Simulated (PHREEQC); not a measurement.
A made-up water analysis in mg/L, 25 °C, pH 6.47, pe 1.8:

```tsv
constituent	mg/L
Na	48
K	3.96
Ca	49.4
Mg	0.618
Cl	96.5
S(6) as SO4	48.1
Alkalinity as HCO3	62.6
N(-3) as NH4	0.362
Ba	0.597
Mn(2)	0.032
Sr	10.1
```

Valence states are taken as typed.

Computed with PHREEQC (ion-association model, phreeqc.dat).

This is a speciation only: nothing precipitates in the calculation.

### Question
Order these Ba species by the share of Ba that they hold, largest first: Ba+2, BaSO4, BaHCO3+.

### Answer
Ba+2 (89 %), BaSO4 (10 %), BaHCO3+ (0.62 %)

The pH is 6.47 and the ionic strength 0.00649 mol/kgw. Examples of supersaturated solids here: Barite. Others may be too. Complexes and solids missing from the database can't appear.
